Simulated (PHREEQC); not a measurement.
Part of a PHREEQC output (ion-association model, wateq4f.dat) (species under 1e-09 mol/kgw left out):

```
Initial solution 1.

-----------------------------Solution composition------------------------------

	Elements           Molality       Moles

	F                 4.748e-04   4.748e-04
	N(-3)             7.400e-06   7.400e-06
	P                 1.700e-04   1.700e-04

----------------------------Description of solution----------------------------

                                       pH  =   3.399      Charge balance
                                       pe  =   4.000
                        Activity of water  =   1.000
                 Ionic strength (mol/kgw)  =   4.155e-04
                       Mass of water (kg)  =   1.000e+00
                 Total alkalinity (eq/kg)  =  -6.374e-04
                       Temperature (°C)  =  45.00
                  Electrical balance (eq)  =   1.642e-14
 Percent error, 100*(Cat-|An|)/(Cat+|An|)  =   0.00
                               Iterations  =   8
                                  Total H  = 1.110134e+02
                                  Total O  = 5.550690e+01

----------------------------Distribution of species----------------------------

                                               Log       Log       Log    mole V
   Species          Molality    Activity  Molality  Activity     Gamma  cm³/mol

   H+              4.081e-04   3.986e-04    -3.389    -3.399    -0.010      0.00
   H2O             5.551e+01   1.000e+00     1.744    -0.000     0.000     18.19
F             4.748e-04
   F-              2.566e-04   2.504e-04    -3.591    -3.601    -0.011     (0)
   HF              2.176e-04   2.176e-04    -3.662    -3.662     0.000     (0)
   HF2-            2.389e-07   2.331e-07    -6.622    -6.632    -0.011     (0)
   H2F2            5.841e-08   5.842e-08    -7.233    -7.233     0.000     (0)
N(-3)         7.400e-06
   NH4+            7.400e-06   7.223e-06    -5.131    -5.141    -0.011     (0)
P             1.700e-04
   H2PO4-          1.586e-04   1.549e-04    -3.800    -3.810    -0.010     (0)
   H3PO4           1.136e-05   1.136e-05    -4.944    -4.944     0.000     (0)
   HPO4-2          2.949e-08   2.679e-08    -7.530    -7.572    -0.042     (0)

------------------------------Saturation indices-------------------------------

  Phase               SI** log IAP   log K(318 K,   1 atm)

  H2(g)           -14.80    -18.03   -3.23  H2
  H2O(g)           -1.03     -0.00    1.03  H2O
  NH3(g)          -11.81    -10.41    1.39  NH3
  O2(g)           -47.26    -50.27   -3.01  O2

**For a gas, SI = log10(fugacity). Fugacity = pressure * phi / 1 atm.
  For ideal gases, phi = 1.
```

### Question
What share of the F does its main species hold, and what mean charge does dissolved F carry?

### Answer
F- holds 54 % of the F; over all its species the charge per F is -0.54.

This is a speciation only: nothing precipitates in the calculation. Complexes and solids missing from the database can't appear. H3PO4, which wateq4f.dat lacks, is added to it with the constant of phreeqc.dat. At this temperature some constants are extrapolated from 25 °C, and those without enthalpy data are left unchanged. Rows of some solids may be left out of the saturation table. The pe isn't typed and stays at its default of 4, so the indices of metals, sulfur and redox gases mean little. Solids whose constants lack an enthalpy keep their 25 °C log K in the table.
